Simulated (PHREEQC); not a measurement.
**Hard or scaling water (model solution)**

Consider water at 30 °C with 0.0072 mol/kgw MgCl2, 0.00053 mol/kgw Na2HPO4 and 0.004 mol/kgw KCl. Closed to the air; pH follows from the charge balance.

Model: ion-association model, wateq4f.dat, run in PHREEQC.

Each row changes one thing in this solution. This is a speciation only: nothing precipitates in the calculation.

```
case                          pH  Mg+2 (mol/kgw)  MgHPO4 (mol/kgw)  HPO4-2 (mol/kgw)  MgPO4- (mol/kgw)  H2PO4- (mol/kgw)  SI of Brucite (Mg(OH)2)  SI of Halite (NaCl)
--------------------------  ----  --------------  ----------------  ----------------  ----------------  ----------------  -----------------------  -------------------
as made                     7.66         0.00687          0.000283          0.000166           3.91e-5           3.61e-5                    -3.61                -6.44
diluted 10-fold with water   [?]        0.000704           1.21e-5           3.30e-5           3.07e-6           4.70e-6                    -3.83                -8.35
diluted 2-fold with water   7.76         0.00346          0.000119          0.000104           1.99e-5           2.01e-5                    -3.64                -7.01
KCl left out                7.65         0.00686          0.000291          0.000158           3.92e-5           3.60e-5                    -3.60                  [?]
diluted 5-fold with water    [?]         0.00140           3.41e-5           5.52e-5           7.44e-6           8.81e-6                    -3.71                  [?]
```

Q: Complete the blanks.

A: 
- diluted 10-fold with water, pH: 7.97
- KCl left out, SI of Halite (NaCl): -6.54
- diluted 5-fold with water, pH: 7.89
- diluted 5-fold with water, SI of Halite (NaCl): -7.77

H3PO4, which wateq4f.dat lacks, is added to it with the constant of phreeqc.dat.
